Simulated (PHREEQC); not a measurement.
TMAH is added in steps, without added water, to 1 kg of water holding 0.046 mol/kgw (NH4)2HPO4, 3.3e-05 mol/kgw CsI and 0.00022 mol/kgw Na2SO4, at 6.6 °C. O2 is buffered at 0.21 atm. CO2 from the air is kept out. Only these solids could form: Mirabilite.

Base run: PHREEQC, ion-association model, wateq4f.dat. Each further column changes one thing. The table gives NH4SO4- (mol/kgw).

```
TMAH added (mol)     base  metal-ligand complexes left out  all activity coefficients set to 1  Davies equation for every ion  Debye-Hückel limiting law
----------------  -------  -------------------------------  ----------------------------------  -----------------------------  -------------------------
0                 6.31e-5                          6.31e-5                            0.000118                        6.40e-5                          ?
0.02031           5.29e-5                          5.29e-5                            0.000105                        5.38e-5                    3.18e-5
0.03656           4.34e-5                          4.34e-5                                   ?                        4.42e-5                          ?
0.05688           2.99e-5                          3.00e-5                                   ?                        3.05e-5                    1.71e-5
0.07312           1.81e-5                          1.81e-5                             4.38e-5                        1.85e-5                    1.04e-5
0.09344           5.13e-6                          5.13e-6                                   ?                        5.24e-6                          ?
0.1097            1.49e-6                          1.49e-6                             1.53e-6                        1.51e-6                    1.43e-6
0.13              3.94e-7                          3.94e-7                             5.01e-7                        4.00e-7                    3.48e-7
```

Problem. What belongs in the gaps?

Solution. 
- 0, Debye-Hückel limiting law: 3.93e-5
- 0.03656, all activity coefficients set to 1: 9.15e-5
- 0.03656, Debye-Hückel limiting law: 2.54e-5
- 0.05688, all activity coefficients set to 1: 6.86e-5
- 0.09344, all activity coefficients set to 1: 7.80e-6
- 0.09344, Debye-Hückel limiting law: 3.78e-6

(CH3)4N+ isn't in the database: it is added as a free cation with an ion size of 4 Å. H3PO4, which wateq4f.dat lacks, is added to it with the constant of phreeqc.dat. Constants without temperature data keep their 25 °C values here.
